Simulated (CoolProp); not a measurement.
The fluid at 298.15 K and 1.2 MPa (gas) is heated at constant pressure to 469.4 K. The same conditions are run with several fluids, on thermodynamics alone (safety and materials aside).

The numbers come from the reference Helmholtz-energy equation of state of each fluid (normal hydrogen: Leachman 2009; hydrogen sulfide: Lemmon 2006; CHF3 (R23): Penoncello 2003; sulfur hexafluoride: Guder 2009; R1123: Akasaka 2020) in CoolProp.

**Question.** Rank normal hydrogen, hydrogen sulfide, CHF3 (R23), sulfur hexafluoride, R1123 by heat (kJ/kg), highest first.

**Answer.** normal hydrogen (2480), hydrogen sulfide (192), R1123 (176), CHF3 (R23) (153), sulfur hexafluoride (138)

```
fluid                final density (kg/m³)
-------------------  ---------------------
normal hydrogen                      0.617
hydrogen sulfide                      10.7
CHF3 (R23)                            21.9
sulfur hexafluoride                   46.1
R1123                                 25.9
```
